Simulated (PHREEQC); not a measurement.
Model water analysis in mg/kgw, 25 °C, pH 4.08, pe 12.8: Na 303; K 18.4; Ca 504; Mg 29; Cl 486; S(6) as SO4 1330; Zn 24.6; Ba 1.49; Cu(2) 5.37; O(0) (dissolved oxygen) 0.0514; Fe(3) 0.72.

Valence states are taken as typed.

Equilibrium calculation in PHREEQC: ion-association model, phreeqc.dat.

The ionic strength comes out as 0.0539 mol/kgw. What activity coefficients do Zn(SO4)2-2, Zn+2, Na+, CuCl+, Cl- get?

Zn(SO4)2-2 0.45, Zn+2 0.45, Na+ 0.82, CuCl+ 0.81, Cl- 0.81.

This is a speciation only: nothing precipitates in the calculation. The solution is supersaturated, for example in Barite, Jarosite-K, so a real one may precipitate; this is no full list. Species that the database lacks are ignored.
